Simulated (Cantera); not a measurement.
A perfectly stirred reactor is fed with C₂H₆ : O₂ : N₂ = 0.0064 : 0.025 : 1 (molar parts), equivalence ratio 0.90, at 3380 Torr; it is held at 1400 K, and followed from long to short residence time.

Detailed kinetics in Cantera: GRI-Mech 3.0 (53 species, 325 reactions). The temperature is held fixed by assumption; the heat of reaction is taken as removed at once.

Predict: x(C₂H₆) at τ = 13.0 s; x(O₂) at τ = 13.0 s; x(HCN) at τ = 13.0 s; x(H₂) at τ = 13.0 s; x(O) at τ = 13.0 s; x(C₂H₆) at τ = 0.210 s; x(O₂) at τ = 0.210 s; x(HCN) at τ = 0.210 s; x(H₂) at τ = 0.210 s; x(O) at τ = 0.210 s.


```json
{
 "x(C₂H₆) at τ = 13.0 s": "6.86e-8",
 "x(O₂) at τ = 13.0 s": "0.00252",
 "x(HCN) at τ = 13.0 s": "1.02e-9",
 "x(H₂) at τ = 13.0 s": "2.48e-6",
 "x(O) at τ = 13.0 s": "4.96e-7",
 "x(C₂H₆) at τ = 0.210 s": "1.14e-6",
 "x(O₂) at τ = 0.210 s": "0.00261",
 "x(HCN) at τ = 0.210 s": "1.78e-8",
 "x(H₂) at τ = 0.210 s": "3.41e-5",
 "x(O) at τ = 0.210 s": "6.12e-6"
}
```
